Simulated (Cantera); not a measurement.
Input: 1 mol CH₃SiH₃, 0.38 mol CH₄, 380 mol H₂.

Method: chemical equilibrium by Gibbs-energy minimisation in Cantera with the NASA 1993 tables (ideal gas, pure condensed phases). Candidate condensed phases: C, C₆H₆, C₇H₈, C₈H₁₈, Si, SiC; 87 gas species. The feed counts by its element totals alone. Kinetics and transport are ignored.

**Question.** What condenses at these points (T in °C, P in Pa): (977, 1000); (1127, 1000); (1202, 100); (977, 320); (677, 32000)?

**Answer.** 
| T (°C) | P in Pa | condensed phases | Si condensed (%) |
|---|---|---|---|
| 977 | 1000 | C + SiC | 100.0 |
| 1127 | 1000 | C + SiC | 100.0 |
| 1202 | 100 | C + SiC | 100.0 |
| 977 | 320 | C + SiC | 100.0 |
| 677 | 32000 | SiC | 100.0 |
